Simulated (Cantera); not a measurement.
## Reactions in the system B-F-N-O

Cantera with NASA thermochemical tables; ideal gases at 1 bar, condensed phases pure. Values are per mole of reaction as written; species without (g) are pure solids or liquids, kept so even where they would boil at 1 bar.

9 B + 3 NF3(g) + 5 O3(g) → 3 NO2(g) + 3 B3O3F3(g)

| T (K) | ΔH° (kJ) | ΔS° (J/K) | ΔG° (kJ) | log10 K | condensed phases |
|---|---|---|---|---|---|
| 300 | -7306.7 | -282.1 | -7222.1 | 1257.46 | B(s) |
| 2200 | -7379.9 | -340.4 | -6631.0 | 157.44 | B(s) |
| 2300 | -7391.6 | -345.6 | -6596.7 | 149.81 | B(s) |
| 2400 | -7857.1 | -543.7 | -6552.3 | 142.60 | B(l) |
| 2500 | -7872.2 | -549.9 | -6497.6 | 135.76 | B(l) |
| 2600 | -7888.4 | -556.2 | -6442.3 | 129.42 | B(l) |
| 2700 | -7905.6 | -562.7 | -6386.3 | 123.55 | B(l) |
| 2800 | -7923.8 | -569.3 | -6329.7 | 118.08 | B(l) |
